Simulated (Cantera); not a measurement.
Source: NASA polynomial tables (part measured, part estimated), evaluated in Cantera. Values are per mole of reaction as written; species without (g) are pure solids or liquids, kept so even where they would boil at 1 bar. TiO: taken at fixed stoichiometry.

Question: Between 600 and 1400 K, where is each reaction favourable under standard conditions?
- Ti + 2 OH(g) = TiO + H2O(g)
- 4 Ti + 7 OH(g) = Ti4O7 + 7 H(g)

Answer: 
- Ti + 2 OH(g) = TiO + H2O(g): ΔG° is -758 kJ at 600 K and -616 kJ at 1400 K; it stays negative (K > 1). ΔH° is -859 kJ and ΔS° -173 J/K at 1400 K.
- 4 Ti + 7 OH(g) = Ti4O7 + 7 H(g): ΔG° is -1918 kJ at 600 K and -1668 kJ at 1400 K; it stays negative (K > 1). ΔH° is -2069 kJ and ΔS° -286 J/K at 1400 K.
